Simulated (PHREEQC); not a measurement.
PHREEQC input (ion-association model, wateq4f.dat):

```
SOLUTION 1
  temp 25
  units mol/kgw
  pH 7 charge
  Cl 0.657
  N(-3) 0.027
  C(4) 0.04
  Na 0.67
END
```

Output (species under 1e-08 mol/kgw left out):

```
Initial solution 1.

-----------------------------Solution composition------------------------------

	Elements           Molality       Moles

	C(4)              4.000e-02   4.000e-02
	Cl                6.570e-01   6.570e-01
	N(-3)             2.700e-02   2.700e-02
	Na                6.700e-01   6.700e-01

----------------------------Description of solution----------------------------

                                       pH  =   7.582      Charge balance
                                       pe  =   4.000
                        Activity of water  =   0.976
                 Ionic strength (mol/kgw)  =   6.912e-01
                       Mass of water (kg)  =   1.000e+00
                 Total alkalinity (eq/kg)  =   4.000e-02
                       Total CO2 (mol/kg)  =   4.000e-02
                       Temperature (°C)  =  25.00
                  Electrical balance (eq)  =   8.718e-11
 Percent error, 100*(Cat-|An|)/(Cat+|An|)  =   0.00
                               Iterations  =   6
                                  Total H  = 1.111581e+02
                                  Total O  = 5.562507e+01

----------------------------Distribution of species----------------------------

                                               Log       Log       Log    mole V
   Species          Molality    Activity  Molality  Activity     Gamma  cm³/mol

   OH-             6.155e-07   3.736e-07    -6.211    -6.428    -0.217     (0)
   H+              3.470e-08   2.616e-08    -7.460    -7.582    -0.123      0.00
   H2O             5.551e+01   9.764e-01     1.744    -0.010     0.000     18.07
C(4)          4.000e-02
   HCO3-           3.311e-02   2.232e-02    -1.480    -1.651    -0.171     (0)
   NaHCO3          5.026e-03   5.893e-03    -2.299    -2.230     0.069     (0)
   CO2             1.147e-03   1.345e-03    -2.941    -2.871     0.069     (0)
   NaCO3-          5.190e-04   3.498e-04    -3.285    -3.456    -0.171     (0)
   CO3-2           1.939e-04   4.001e-05    -3.712    -4.398    -0.685     (0)
Cl            6.570e-01
   Cl-             6.570e-01   4.084e-01    -0.182    -0.389    -0.206     (0)
N(-3)         2.700e-02
   NH4+            2.657e-02   1.989e-02    -1.576    -1.701    -0.126     (0)
   NH3             4.332e-04   4.332e-04    -3.363    -3.363     0.000     (0)
Na            6.700e-01
   Na+             6.645e-01   4.695e-01    -0.178    -0.328    -0.151     (0)
   NaHCO3          5.026e-03   5.893e-03    -2.299    -2.230     0.069     (0)
   NaCO3-          5.190e-04   3.498e-04    -3.285    -3.456    -0.171     (0)

------------------------------Saturation indices-------------------------------

  Phase               SI** log IAP   log K(298 K,   1 atm)

  CO2(g)           -1.40     -2.87   -1.47  CO2
  H2(g)           -23.16    -26.31   -3.15  H2
  H2O(g)           -1.52     -0.01    1.51  H2O
  Halite           -2.30     -0.72    1.58  NaCl
  Nahcolite        -1.43     -1.98   -0.55  NaHCO3
  Natron           -3.85     -5.16   -1.31  Na2CO3:10H2O
  NH3(g)           -5.13     -3.36    1.77  NH3
  O2(g)           -36.88    -39.77   -2.89  O2
  Thermonatrite    -5.19     -5.06    0.12  Na2CO3:H2O
  Trona            -6.26     -7.05   -0.80  NaHCO3:Na2CO3:2H2O

**For a gas, SI = log10(fugacity). Fugacity = pressure * phi / 1 atm.
  For ideal gases, phi = 1.
```

Precipitation was switched off in this run. Carbamate, which ammonia and carbonate form, is missing from the database. Rows of some solids may be left out of the saturation table. The pe isn't typed and stays at its default of 4, so the indices of metals, sulfur and redox gases mean little.
